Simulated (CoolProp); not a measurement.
A single-stage vapour-compression cycle with R1123: evaporating at 207.15 K (dew point), condensing at 277.15 K (bubble point), superheat 8 K, subcooling 0 K, compressor efficiency 0.65, no pressure losses. Each further row changes one setting.

Model: reference Helmholtz-energy equation of state, Akasaka 2020, in CoolProp.

```csv
case,cooling COP,pressure ratio,discharge temperature (K),refrigerating effect (kJ/kg),volumetric capacity (kJ/m³)
as stated,1.32,15.5,354.5,139,515
evaporating temperature 212.15 K,1.49,11.9,346.8,142,674
condensing temperature 272.15 K,1.47,13.4,346.7,146,543
subcooling 5 K,1.39,15.5,354.5,146,543
superheat 18 K,1.32,15.5,366.6,146,515
compressor efficiency 0.55,1.11,15.5,373.6,139,515
```
